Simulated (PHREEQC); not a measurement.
PHREEQC input (ion-association model, wateq4f.dat):

```
SOLUTION 1
  temp 56
  units mol/kgw
  pH 7 charge
  Se(6) 0.0046
  Cl 0.0054
  Ca 0.0027
END
```

Output (species under 1e-08 mol/kgw left out):

```
Initial solution 1.

-----------------------------Solution composition------------------------------

	Elements           Molality       Moles

	Ca                2.700e-03   2.700e-03
	Cl                5.400e-03   5.400e-03
	Se(6)             4.600e-03   4.600e-03

----------------------------Description of solution----------------------------

                                       pH  =   2.162      Charge balance
                                       pe  =   4.000
                        Activity of water  =   1.000
                 Ionic strength (mol/kgw)  =   1.906e-02
                       Mass of water (kg)  =   1.000e+00
                 Total alkalinity (eq/kg)  =  -9.200e-03
                       Temperature (°C)  =  56.00
                  Electrical balance (eq)  =   1.359e-15
 Percent error, 100*(Cat-|An|)/(Cat+|An|)  =   0.00
                               Iterations  =  10
                                  Total H  = 1.110216e+02
                                  Total O  = 5.552462e+01

----------------------------Distribution of species----------------------------

                                               Log       Log       Log    mole V
   Species          Molality    Activity  Molality  Activity     Gamma  cm³/mol

   H+              7.781e-03   6.890e-03    -2.109    -2.162    -0.053      0.00
   H2O             5.551e+01   9.997e-01     1.744    -0.000     0.000     18.29
Ca            2.700e-03
   Ca+2            2.700e-03   1.554e-03    -2.569    -2.808    -0.240     (0)
Cl            5.400e-03
   Cl-             5.400e-03   4.659e-03    -2.268    -2.332    -0.064     (0)
Se(6)         4.600e-03
   SeO4-2          3.181e-03   1.788e-03    -2.497    -2.748    -0.250     (0)
   HSeO4-          1.419e-03   1.229e-03    -2.848    -2.911    -0.063     (0)

------------------------------Saturation indices-------------------------------

  Phase               SI** log IAP   log K(329 K,   1 atm)

  H2(g)           -12.32    -15.60   -3.27  H2
  H2O(g)           -0.78     -0.00    0.78  H2O
  O2(g)           -49.08    -52.13   -3.05  O2
  Portlandite     -19.15      1.51   20.66  Ca(OH)2

**For a gas, SI = log10(fugacity). Fugacity = pressure * phi / 1 atm.
  For ideal gases, phi = 1.
```

This is a speciation only: nothing precipitates in the calculation. Away from 25 °C the constants follow the database's enthalpies or fits; those with neither stay at their 25 °C values. Rows of some solids may be left out of the saturation table. The pe isn't typed and stays at its default of 4, so the indices of metals, sulfur and redox gases mean little. Solids whose constants lack an enthalpy keep their 25 °C log K in the table.
